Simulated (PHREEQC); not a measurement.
0.18 g of hydrous ferric oxide (600 m²/g; 0.2 weak and 0.005 strong sites per Fe, Dzombak-Morel constants, diffuse double layer) in 1 kg of water with 0.001 mol/kgw of an inert sodium salt and 0.0011 mmol/kgw CdCl2, 0.0007 mmol/kgw H3BO3 and 0.00048 mmol/kgw CuSO4, at 25 °C; the pH is set by adding NaOH or the inert anion's acid. Oxygen is held at 0.21 atm. CO2 from the air is kept out. Precipitation was switched off in this run.

Base run: PHREEQC, ion-association model, wateq4f.dat. Each further column changes one thing. The table gives S sorbed (%).

| pH | base | no electrostatic term (-no_edl) | background salt from 0.001 to 0.0001 mol/kgw | oxide from 0.18 to 0.9 g/kgw | 0.00083 mol/kgw Na2SO4 added |
|---|---|---|---|---|---|
| 4 | 100.0 | 0.1 | 100.0 | 100.0 | 23.4 |
| 4.75 | 100.0 | 0.1 | 100.0 | 100.0 | 21.8 |
| 5.88 | 96.9 | 0.1 | 97.9 | 99.4 | 14.3 |
| 6.62 | 58.2 | 0.1 | 63.9 | 87.3 | 7.5 |
| 7.38 | 4.7 | 0.2 | 5.4 | 19.3 | 2.0 |
| 8.12 | 0.2 | 0.2 | 0.2 | 0.8 | 0.1 |
| 9.25 | 0.0 | 0.1 | 0.0 | 0.0 | 0.0 |
| 10 | 0.0 | 0.0 | 0.0 | 0.0 | 0.0 |

The database's constant for dissolved Cu(OH)2 is higher than later reviews accept.
